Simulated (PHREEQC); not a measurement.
PHREEQC input (ion-association model, phreeqc.dat):

```
SOLUTION 1
  temp 55
  units mol/kgw
  pH 7 charge
  C(4) 0.016
  K 0.0424
  S(6) 0.0052
  B 0.00035
END
```

Output (species under 1e-10 mol/kgw left out):

```
Initial solution 1.

-----------------------------Solution composition------------------------------

	Elements           Molality       Moles

	B                 3.500e-04   3.500e-04
	C(4)              1.600e-02   1.600e-02
	K                 4.240e-02   4.240e-02
	S(6)              5.200e-03   5.200e-03

----------------------------Description of solution----------------------------

                                       pH  =  10.488      Charge balance
                                       pe  =   4.000
    Specific Conductance (µS/cm,  55°C)  = 9009
                        Density (g/cm³)  =   0.98832
                               Volume (L)  =   1.01505
                        Activity of water  =   0.999
                 Ionic strength (mol/kgw)  =   5.873e-02
                       Mass of water (kg)  =   1.000e+00
                 Total alkalinity (eq/kg)  =   3.200e-02
                       Total CO2 (mol/kg)  =   1.600e-02
                       Temperature (°C)  =  55.00
                  Electrical balance (eq)  =   4.684e-17
 Percent error, 100*(Cat-|An|)/(Cat+|An|)  =   0.00
                               Iterations  =   9
                                  Total H  = 1.110192e+02
                                  Total O  = 5.557891e+01

----------------------------Distribution of species----------------------------

                                               Log       Log       Log    mole V
   Species          Molality    Activity  Molality  Activity     Gamma  cm³/mol

   OH-             2.846e-03   2.250e-03    -2.546    -2.648    -0.102     -3.53
   H2O             5.551e+01   9.989e-01     1.744    -0.000     0.000     18.28
B             3.500e-04
   H2BO3-          3.407e-04   2.733e-04    -3.468    -3.563    -0.096     (0)
   H3BO3           9.258e-06   9.384e-06    -5.034    -5.028     0.006     40.88
C(4)          1.600e-02
   CO3-2           1.281e-02   5.536e-03    -1.892    -2.257    -0.364     -4.68
   HCO3-           3.186e-03   2.583e-03    -2.497    -2.588    -0.091     26.13
   CO2             1.603e-07   1.624e-07    -6.795    -6.789     0.006     35.92
K             4.240e-02
   K+              4.156e-02   3.292e-02    -1.381    -1.483    -0.101      9.87
   KSO4-           8.431e-04   6.835e-04    -3.074    -3.165    -0.091     34.57
S(6)          5.200e-03
   SO4-2           4.357e-03   1.836e-03    -2.361    -2.736    -0.375     17.12
   KSO4-           8.431e-04   6.835e-04    -3.074    -3.165    -0.091     34.57

------------------------------Saturation indices-------------------------------

  Phase               SI** log IAP   log K(328 K,   1 atm)

  CO2(g)           -5.04     -6.79   -1.75  CO2
  H2(g)           -29.11    -32.24   -3.14  H2
  H2O(g)           -0.81     -0.00    0.81  H2O
  O2(g)           -16.05    -19.10   -3.05  O2

**For a gas, SI = log10(fugacity). Fugacity = pressure * phi / 1 atm.
  For ideal gases, phi = 1.
```

No solid was allowed to form. Species that the database lacks are ignored. Constants without temperature data keep their 25 °C values here. Rows of some solids may be left out of the saturation table. The pe isn't typed and stays at its default of 4, so the indices of metals, sulfur and redox gases mean little. Solids whose constants lack an enthalpy keep their 25 °C log K in the table.
